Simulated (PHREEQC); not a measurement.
PHREEQC input (ion-association model, phreeqc.dat):

```
SOLUTION 1
  temp 76
  pressure 500
  units mmol/kgw
  pH 7 charge
  N(5) 9.8
  Pb 4.9
  Br 0.0043
  K 0.0043
END
```

Output (species under 1e-08 mol/kgw left out):

```
Initial solution 1.

-----------------------------Solution composition------------------------------

	Elements           Molality       Moles

	Br                4.300e-06   4.300e-06
	K                 4.300e-06   4.300e-06
	N(5)              9.800e-03   9.800e-03
	Pb                4.900e-03   4.900e-03

----------------------------Description of solution----------------------------

                                       pH  =   5.093      Charge balance
                                       pe  =   4.000
    Specific Conductance (µS/cm,  76°C)  = 2619
                        Density (g/cm³)  =   0.99679
                               Volume (L)  =   1.00485
                        Activity of water  =   1.000
                 Ionic strength (mol/kgw)  =   1.371e-02
                       Mass of water (kg)  =   1.000e+00
                 Total alkalinity (eq/kg)  =  -4.018e-18
                       Temperature (°C)  =  76.00
                           Pressure (atm)  = 500.00
                  Electrical balance (eq)  =   5.928e-17
 Percent error, 100*(Cat-|An|)/(Cat+|An|)  =   0.00
                               Iterations  =   9
                                  Total H  = 1.110125e+02
                                  Total O  = 5.553563e+01

----------------------------Distribution of species----------------------------

                                               Log       Log       Log    mole V
   Species          Molality    Activity  Molality  Activity     Gamma  cm³/mol

   H+              9.006e-06   8.073e-06    -5.045    -5.093    -0.047      0.00
   OH-             4.602e-08   4.040e-08    -7.337    -7.394    -0.057     -5.85
   H2O             5.551e+01   9.998e-01     1.744    -0.000     0.000     18.10
Br            4.300e-06
   Br-             3.093e-06   2.709e-06    -5.510    -5.567    -0.058     25.58
   PbBr+           1.207e-06   1.063e-06    -5.918    -5.974    -0.055     (0)
K             4.300e-06
   K+              4.300e-06   3.777e-06    -5.367    -5.423    -0.056     11.00
N(5)          9.800e-03
   NO3-            9.305e-03   8.151e-03    -2.031    -2.089    -0.058     31.19
   PbNO3+          4.946e-04   4.355e-04    -3.306    -3.361    -0.055     (0)
Pb            4.900e-03
   Pb+2            4.394e-03   2.640e-03    -2.357    -2.578    -0.221    -13.19
   PbNO3+          4.946e-04   4.355e-04    -3.306    -3.361    -0.055     (0)
   PbOH+           7.886e-06   6.943e-06    -5.103    -5.158    -0.055     (0)
   PbBr+           1.207e-06   1.063e-06    -5.918    -5.974    -0.055     (0)
   Pb2OH+3         1.026e-06   3.261e-07    -5.989    -6.487    -0.498     (0)
   Pb3(OH)4+2      1.156e-08   6.945e-09    -7.937    -8.158    -0.221     (0)

------------------------------Saturation indices-------------------------------

  Phase               SI** log IAP   log K(349 K, 500 atm)

  H2(g)           -18.39    -21.74   -3.35  H2
  H2O(g)           -0.27     -0.00    0.27  H2O
  O2(g)           -31.90    -35.24   -3.34  O2
  Pb(OH)2           1.13      7.61    6.48  Pb(OH)2

**For a gas, SI = log10(fugacity). Fugacity = pressure * phi / 1 atm.
  For ideal gases, phi = 1.
```

No solid was allowed to form. Under pressure, the constants of complexes without a molar volume in the database are unreliable. Constants without temperature data keep their 25 °C values here. Rows of some solids may be left out of the saturation table. The pe isn't typed and stays at its default of 4, so the indices of metals, sulfur and redox gases mean little. The printed conductance leaves out ions that have no diffusion coefficient in the database. Solids whose constants lack an enthalpy keep their 25 °C log K in the table. Solids without a molar volume get a wrong pressure term in the table.
